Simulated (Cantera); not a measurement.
Input: 1 mol Si3N4, 0.23 mol CO2, a varied amount of N2, equilibrated at 0.00160 bar.

These are equilibrium values from Cantera (NASA tables, ideal gas, pure condensed phases), not measurements of a reactor. Candidate condensed phases: C, Si, SiC, SiO2, Si2N2O, Si3N4; 34 gas species. Mutual solubility and eutectic melting of coexisting phases are not modelled. Rates play no part.

Task: What condenses at these points (T in K, n(N2) in mol): (1900, 270); (1750, 28); (1525, 13); (2125, 13); (1600, 270); (1975, 130); (1975, 19); (1675, 41)?

Result: 
```
T (K)  n(N2) in mol      condensed phases  Si condensed (%)
-----  ------------  --------------------  ----------------
1900            270              Si + SiC               7.1
1750             28              Si + SiC              84.7
1525             13  SiC + Si2N2O + Si3N4              99.8
2125             13                    Si              17.9
1600            270           SiC + Si3N4              88.5
1975            130                   SiC               1.5
1975             19              Si + SiC              71.6
1675             41           SiC + Si3N4              85.6
```
